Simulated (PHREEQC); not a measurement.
0.01 mol of SiO2(a) (SiO2) is brought to equilibrium with 1 kg of water holding 100 mmol/kgw NaCl, at 25 °C, the pH being set by adding NaOH or HCl. O2 is buffered at 0.21 atm. CO2 from the air is kept out. Names ending in (a), (am) or -a are amorphous solids. Only these solids could form: SiO2(a).

Base run: PHREEQC, ion-association model, phreeqc.dat. Each further column changes one thing. The table gives dissolved Si (mol/kgw).

```csv
pH,base,temperature from 25 to 40 °C,temperature from 25 to 65 °C
4,0.00188,0.00247,0.00367
4.5,0.00188,0.00247,0.00367
5.5,0.00188,0.00247,0.00368
6,0.00188,0.00247,0.00368
6.5,0.00189,0.00247,0.00368
7.5,0.00190,0.00249,0.00374
8,0.00192,0.00255,0.00389
8.5,0.00200,0.00272,0.00437
9.5,0.00305,0.00495,0.0100
10,0.00560,0.0100,0.0100
```

 Away from 25 °C the constants follow the database's enthalpies or fits; those with neither stay at their 25 °C values.
